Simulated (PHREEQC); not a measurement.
Predominance of Cu at 25 °C: total Cu 3e-05 mol/kgw, in an inert sodium salt; pH is set by adding NaOH or an inert acid, and the ionic strength runs from 0.0011 to 0.43 mol/kgw over the map. No CO2 enters from the air. The second axis is log10 of total C(4) in mol/kgw; Cu is present as Cu(2), under 0.21 atm of O2. Solids allowed: Tenorite, Malachite. Others were left out.  Each point names the form that holds most of the Cu.

All values are PHREEQC results (ion-association model, wateq4f.dat), not measurements.

```
log total C(4) | pH from 1 to 9 in steps of 0.5
    -1 | a a a a a a a a a d d e c c c c b
 -1.33 | a a a a a a a a a d d c c c c c b
 -1.67 | a a a a a a a a a a d c c c c b b
    -2 | a a a a a a a a a a a c c c c b b
 -2.33 | a a a a a a a a a a a c c c b b b
 -2.67 | a a a a a a a a a a a c c b b b b
    -3 | a a a a a a a a a a a c b b b b b
 -3.33 | a a a a a a a a a a a c b b b b b
 -3.67 | a a a a a a a a a a a b b b b b b
    -4 | a a a a a a a a a a a b b b b b b
 -4.33 | a a a a a a a a a a a b b b b b b
 -4.67 | a a a a a a a a a a a b b b b b b
    -5 | a a a a a a a a a a a b b b b b b
```

Key: a = Cu+2, b = Tenorite (solid), c = Malachite (solid), d = CuHCO3+, e = CuCO3 (aq).

Phases and species missing from the database can't appear, and slow reactions may keep a real system off this map.
